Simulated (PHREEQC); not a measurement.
Part of a PHREEQC output (ion-association model, wateq4f.dat) (species under 1e-09 mol/kgw left out):

```
Initial solution 1.

-----------------------------Solution composition------------------------------

	Elements           Molality       Moles

	C(4)              3.910e-03   3.910e-03  Equilibrium with CO2(g)
	Cs                3.500e-04   3.500e-04
	F                 1.407e-01   1.407e-01
	N(-3)             1.240e-04   1.240e-04
	Si                6.200e-05   6.200e-05

----------------------------Description of solution----------------------------

                                       pH  =   2.052      Charge balance
                                       pe  =   4.000
                        Activity of water  =   0.998
                 Ionic strength (mol/kgw)  =   1.025e-02
                       Mass of water (kg)  =   1.000e+00
                 Total alkalinity (eq/kg)  =  -1.402e-01
                       Total CO2 (mol/kg)  =   3.910e-03
                       Temperature (°C)  =  20.00
                  Electrical balance (eq)  =  -2.700e-13
 Percent error, 100*(Cat-|An|)/(Cat+|An|)  =  -0.00
                               Iterations  =  15
                                  Total H  = 1.111529e+02
                                  Total O  = 5.551404e+01

----------------------------Distribution of species----------------------------

                                               Log       Log       Log    mole V
   Species          Molality    Activity  Molality  Activity     Gamma  cm³/mol

   H+              9.713e-03   8.870e-03    -2.013    -2.052    -0.039      0.00
   H2O             5.551e+01   9.978e-01     1.744    -0.001     0.000     18.05
C(4)          3.910e-03
   CO2             3.909e-03   3.919e-03    -2.408    -2.407     0.001     (0)
   HCO3-           2.022e-07   1.830e-07    -6.694    -6.738    -0.043     (0)
Cs            3.500e-04
   Cs+             3.500e-04   3.156e-04    -3.456    -3.501    -0.045     (0)
F             1.407e-01
   HF              8.393e-02   8.413e-02    -1.076    -1.075     0.001     (0)
   H2F2            2.199e-02   2.204e-02    -1.658    -1.657     0.001     (0)
   F-              7.684e-03   6.914e-03    -2.114    -2.160    -0.046     (0)
   HF2-            2.379e-03   2.140e-03    -2.624    -2.670    -0.046     (0)
   SiF6-2          6.200e-05   4.137e-05    -4.208    -4.383    -0.176     (0)
N(-3)         1.240e-04
   NH4+            1.240e-04   1.118e-04    -3.907    -3.952    -0.045     (0)
Si            6.200e-05
   SiF6-2          6.200e-05   4.137e-05    -4.208    -4.383    -0.176     (0)

------------------------------Saturation indices-------------------------------

  Phase               SI** log IAP   log K(293 K,   1 atm)

  Chalcedony       -9.99    -13.60   -3.61  SiO2
  CO2(g)           -1.00     -2.41   -1.41  CO2
  Cristobalite     -9.94    -13.60   -3.66  SiO2
  H2(g)           -12.10    -15.23   -3.13  H2
  H2O(g)           -1.64     -0.00    1.64  H2O
  NH3(g)          -13.17    -11.30    1.87  NH3
  O2(g)           -60.70    -63.56   -2.85  O2
  Quartz           -9.54    -13.60   -4.06  SiO2
  Silicagel       -10.52    -13.60   -3.07  SiO2
  SiO2(a)         -10.84    -13.60   -2.75  SiO2

**For a gas, SI = log10(fugacity). Fugacity = pressure * phi / 1 atm.
  For ideal gases, phi = 1.
```

Task: What share of the F does its main species hold, and what mean charge does dissolved F carry?

Result: HF holds 60 % of the F; over all its species the charge per F is -0.07.

No solid was allowed to form. wateq4f.dat counts part of the HF as a dimer, H2F2, which phreeqc.dat doesn't know; its constant is uncertain. SiF6-2 is the database's only silicon fluoride. Rows of some solids may be left out of the saturation table. The pe isn't typed and stays at its default of 4, so the indices of metals, sulfur and redox gases mean little.
